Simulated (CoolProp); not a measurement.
The fluid at 429.26 K and 2.38 MPa is compressed adiabatically to 5.11 MPa with isentropic efficiency 0.9. The same conditions are run with several fluids, on thermodynamics alone (safety and materials aside).

Computed with CoolProp (reference Helmholtz-energy equation of state of each fluid (propylene: Lemmon 2013; 1-butene: Lemmon 2005; sulfur dioxide: Gao 2016; R404A: Lemmon 2003)). Blends and air are pseudo-pure fits.

**Question.** Rank propylene, 1-butene, sulfur dioxide, R404A by work (kJ/kg), highest first.

**Answer.** propylene (64.8), sulfur dioxide (44.7), 1-butene (39.6), R404A (27.9)

```
fluid           final temperature (K)    final phase  final density (kg/m³)
--------------  ---------------------  -------------  ---------------------
propylene                       472.9  supercritical                   65.6
1-butene                        470.9  supercritical                    116
sulfur dioxide                  507.1            gas                   89.6
R404A                           465.9  supercritical                    153
```
